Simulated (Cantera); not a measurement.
A Cantera script and what it prints.

```python
import numpy as np
import cantera as ct

gas_names = """
    H2O OH
""".split()
cond_names = """
    NbO(s) NbO(L) Nb(cr) Nb(L)
""".split()


# ... load() reads the species with a 1 bar reference pressure and builds the phases ...
species = {s.name: s for s in load("nasa_gas.yaml", gas_names) + load("nasa_condensed.yaml", cond_names)}
# Each term lists the table entries of one substance; the one whose range holds T is used.
reactions = {
    'NbO + H2O(g) = Nb + 2 OH(g)':
        [(-1, ['NbO(s)', 'NbO(L)']), (-1, ['H2O']), (1, ['Nb(cr)', 'Nb(L)']), (2, ['OH'])],
}


def pick(names, T):
    return next(species[n] for n in names if species[n].thermo.min_temp <= T <= species[n].thermo.max_temp)


results = []
for label, terms in reactions.items():
    print(label)
    print("     T/K   dH/kJ  dS/(J/K)   dG/kJ   log10 K")
    for T in [2123, 2223, 2323, 2423, 2523, 2623]:
        used = [(nu, pick(names, T)) for nu, names in terms]
        dH = sum(nu * s.thermo.h(T) for nu, s in used) / 1e6
        dS = sum(nu * s.thermo.s(T) for nu, s in used) / 1e3
        dG = dH - T * dS / 1e3
        logK = -dG * 1e6 / (ct.gas_constant * T * np.log(10))
        results.append((label, T, dH, dS, dG, logK, [s.name for _, s in used]))
        print(f"{T:8g} {dH:8.1f} {dS:8.1f} {dG:8.1f} {logK:8.2f}")
```

Output:

```
NbO + H2O(g) = Nb + 2 OH(g)
     T/K   dH/kJ  dS/(J/K)   dG/kJ   log10 K
    2123    733.1    167.5    377.6    -9.29
    2223    646.8    128.4    361.4    -8.49
    2323    645.8    128.0    348.6    -7.84
    2423    645.0    127.6    335.8    -7.24
    2523    644.3    127.3    323.1    -6.69
    2623    643.7    127.1    310.3    -6.18
```

Cantera with NASA thermochemical tables; ideal gases at 1 bar, condensed phases pure. NbO: taken at fixed stoichiometry. Condensed species are held in their standard states even where they would react or evaporate.
